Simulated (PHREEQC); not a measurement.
PHREEQC input (ion-association model, wateq4f.dat):

```
SOLUTION_SPECIES
  PO4-3 + 3H+ = H3PO4  # constants of phreeqc.dat
    -log_k 21.721
    -delta_h -10.1 kJ
SOLUTION 1
  temp 25
  units mol/kgw
  pH 7 charge
  P 0.067
  K 0.134
END
```

Output (species under 1e-08 mol/kgw left out):

```
Initial solution 1.

-----------------------------Solution composition------------------------------

	Elements           Molality       Moles

	K                 1.340e-01   1.340e-01
	P                 6.700e-02   6.700e-02

----------------------------Description of solution----------------------------

                                       pH  =   9.231      Charge balance
                                       pe  =   4.000
                        Activity of water  =   0.997
                 Ionic strength (mol/kgw)  =   1.922e-01
                       Mass of water (kg)  =   1.000e+00
                 Total alkalinity (eq/kg)  =   6.700e-02
                       Temperature (°C)  =  25.00
                  Electrical balance (eq)  =   1.617e-11
 Percent error, 100*(Cat-|An|)/(Cat+|An|)  =   0.00
                               Iterations  =   9
                                  Total H  = 1.110795e+02
                                  Total O  = 5.577424e+01

----------------------------Distribution of species----------------------------

                                               Log       Log       Log    mole V
   Species          Molality    Activity  Molality  Activity     Gamma  cm³/mol

   OH-             2.393e-05   1.700e-05    -4.621    -4.770    -0.149     (0)
   H2O             5.551e+01   9.967e-01     1.744    -0.001     0.000     18.07
K             1.340e-01
   K+              1.295e-01   9.256e-02    -0.888    -1.034    -0.146     (0)
   KHPO4-          4.517e-03   3.382e-03    -2.345    -2.471    -0.126     (0)
P             6.700e-02
   HPO4-2          6.203e-02   1.874e-02    -1.207    -1.727    -0.520     (0)
   KHPO4-          4.517e-03   3.382e-03    -2.345    -2.471    -0.126     (0)
   H2PO4-          2.367e-04   1.772e-04    -3.626    -3.752    -0.126     (0)
   PO4-3           2.127e-04   1.439e-05    -3.672    -4.842    -1.170     (0)

------------------------------Saturation indices-------------------------------

  Phase               SI** log IAP   log K(298 K,   1 atm)

  H2(g)           -26.46    -29.61   -3.15  H2
  H2O(g)           -1.51     -0.00    1.51  H2O
  O2(g)           -30.27    -33.16   -2.89  O2

**For a gas, SI = log10(fugacity). Fugacity = pressure * phi / 1 atm.
  For ideal gases, phi = 1.
```

Precipitation was switched off in this run. Species that the database lacks are ignored. H3PO4, which wateq4f.dat lacks, is added to it with the constant of phreeqc.dat. Rows of some solids may be left out of the saturation table. The pe isn't typed and stays at its default of 4, so the indices of metals, sulfur and redox gases mean little.
